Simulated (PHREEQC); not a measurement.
Part of a PHREEQC output (ion-association model, phreeqc.dat) (species under 1e-09 mol/kgw left out):

```
Initial solution 1.

-----------------------------Solution composition------------------------------

	Elements           Molality       Moles

	Ca                2.824e-03   2.824e-03
	Cl                5.848e-03   5.848e-03
	K                 1.642e-03   1.642e-03
	Mg                7.787e-04   7.787e-04
	Na                8.060e-03   8.060e-03
	S(6)              1.116e-02   1.116e-02
	Sr                4.984e-05   4.984e-05

----------------------------Description of solution----------------------------

                                       pH  =   2.240
                                       pe  =  10.200
    Specific Conductance (µS/cm,  65°C)  = 8251
                        Density (g/cm³)  =   0.98183
                               Volume (L)  =   1.02021
                        Activity of water  =   0.999
                 Ionic strength (mol/kgw)  =   2.898e-02
                       Mass of water (kg)  =   1.000e+00
                 Total alkalinity (eq/kg)  =  -1.142e-02
                       Temperature (°C)  =  65.00
                  Electrical balance (eq)  =   2.662e-04
 Percent error, 100*(Cat-|An|)/(Cat+|An|)  =   0.63
                               Iterations  =   5
                                  Total H  = 1.110239e+02
                                  Total O  = 5.555084e+01

----------------------------Distribution of species----------------------------

                                               Log       Log       Log    mole V
   Species          Molality    Activity  Molality  Activity     Gamma  cm³/mol

   H+              6.638e-03   5.754e-03    -2.178    -2.240    -0.062      0.00
   H2O             5.551e+01   9.994e-01     1.744    -0.000     0.000     18.37
Ca            2.824e-03
   Ca+2            2.105e-03   1.086e-03    -2.677    -2.964    -0.288    -17.91
   CaSO4           6.575e-04   6.619e-04    -3.182    -3.179     0.003      8.45
   CaHSO4+         6.162e-05   5.179e-05    -4.210    -4.286    -0.075     (0)
Cl            5.848e-03
   Cl-             5.848e-03   4.895e-03    -2.233    -2.310    -0.077     18.11
K             1.642e-03
   K+              1.588e-03   1.328e-03    -2.799    -2.877    -0.078      9.94
   KSO4-           5.360e-05   4.543e-05    -4.271    -4.343    -0.072     34.38
Mg            7.787e-04
   Mg+2            4.332e-04   2.273e-04    -3.363    -3.643    -0.280    -22.85
   MgSO4           3.455e-04   3.478e-04    -3.462    -3.459     0.003      6.80
Na            8.060e-03
   Na+             7.930e-03   6.691e-03    -2.101    -2.175    -0.074      0.02
   NaSO4-          1.302e-04   1.104e-04    -3.885    -3.957    -0.072     12.28
S(6)          1.116e-02
   SO4-2           5.173e-03   2.632e-03    -2.286    -2.580    -0.294     16.61
   HSO4-           4.721e-03   3.968e-03    -2.326    -2.401    -0.075     41.58
   CaSO4           6.575e-04   6.619e-04    -3.182    -3.179     0.003      8.45
   MgSO4           3.455e-04   3.478e-04    -3.462    -3.459     0.003      6.80
   NaSO4-          1.302e-04   1.104e-04    -3.885    -3.957    -0.072     12.28
   CaHSO4+         6.162e-05   5.179e-05    -4.210    -4.286    -0.075     (0)
   KSO4-           5.360e-05   4.543e-05    -4.271    -4.343    -0.072     34.38
   SrSO4           1.424e-05   1.434e-05    -4.846    -4.843     0.003     25.19
Sr            4.984e-05
   Sr+2            3.560e-05   1.845e-05    -4.449    -4.734    -0.286    -18.21
   SrSO4           1.424e-05   1.434e-05    -4.846    -4.843     0.003     25.19

------------------------------Saturation indices-------------------------------

  Phase               SI** log IAP   log K(338 K,   1 atm)

  Celestite        -0.41     -7.31   -6.90  SrSO4
  Gypsum           -0.87     -5.54   -4.67  CaSO4:2H2O
  H2(g)           -25.04    -28.18   -3.14  H2
  H2O(g)           -0.61     -0.00    0.61  H2O
  Halite           -6.08     -4.48    1.60  NaCl
  O2(g)           -21.56    -24.63   -3.08  O2
  Sylvite          -6.26     -5.19    1.08  KCl

**For a gas, SI = log10(fugacity). Fugacity = pressure * phi / 1 atm.
  For ideal gases, phi = 1.
```

### Question
What share of the Sr does its main species hold, and what mean charge does dissolved Sr carry?

### Answer
Sr+2 holds 71 % of the Sr; over all its species the charge per Sr is 1.43.

Precipitation was switched off in this run. At this temperature some constants are extrapolated from 25 °C, and those without enthalpy data are left unchanged. Rows of some solids may be left out of the saturation table. Solids whose constants lack an enthalpy keep their 25 °C log K in the table.
